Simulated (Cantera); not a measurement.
Mixture: CH₃OH : O₂ : N₂ = 1 : 2.94 : 14.1 (molar parts), at 750 Torr, adiabatic and at constant volume. Ignition delay is the time to a rise of 400 K.

Computed with Cantera and GRI-Mech 3.0 (53 species, 325 reactions). GRI-Mech 3.0 was tuned for natural gas; its chemistry of methanol as a main component is partial and can be far from experiment.

**Question.** At T0 = 1450 K, what is the delay, and which 7 reactions control it most (d ln τ / d ln k, from doubling and halving each rate constant)?

**Answer.** The delay is 0.454 ms.
```csv
reaction,d ln τ / d ln k,faster rate
2 OH (+M) <=> H2O2 (+M),-0.23,shortens it
CH2O + HO2 <=> H2O2 + HCO,-0.22,shortens it
H + O2 <=> O + OH,-0.22,shortens it
CH3 + OH (+M) <=> CH3OH (+M),-0.19,shortens it
CH3OH + OH <=> CH3O + H2O,-0.15,shortens it
CH2(S) + H2O (+M) <=> CH3OH (+M),-0.15,shortens it
CH3OH + H <=> CH2OH + H2,0.14,lengthens it
```
